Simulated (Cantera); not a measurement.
# Equilibrium for roasting and sulfation: FeS₂ + O₂ + H₂O

A closed system holds: 1 mol FeS₂, 5 mol O₂, 0.35 mol H₂O.

Method: chemical equilibrium by Gibbs-energy minimisation in Cantera with the NASA 1993 tables (ideal gas, pure condensed phases). Candidate condensed phases: Fe, FeO, Fe(OH)₂, Fe(OH)₃, FeS, FeSO₄, FeS₂, Fe₂O₃, Fe₂(SO₄)₃, Fe₃O₄, H₂O, H₂SO₄, S; 22 gas species. The numbers say what is thermodynamically allowed, not how fast it happens.

Stable condensed phases:

```
T in °C \ P in Pa
            1000    3500   13000   45000  160000  560000 2000000
   1552        A       A       A       A       A       A       B
   1477        A       A       A       A       A       B       B
   1402        A       A       A       A       B       B       B
   1327        A       A       B       B       B       B       B
   1252        A       B       B       B       B       B       B
   1177        B       B       B       B       B       B       B
   1102        B       B       B       B       B       B       B
   1027        B       B       B       B       B       B       B
    952        B       B       B       B       B       B       B
    877        B       B       B       B       B       B       B
```

A: Fe₃O₄; B: Fe₂O₃.
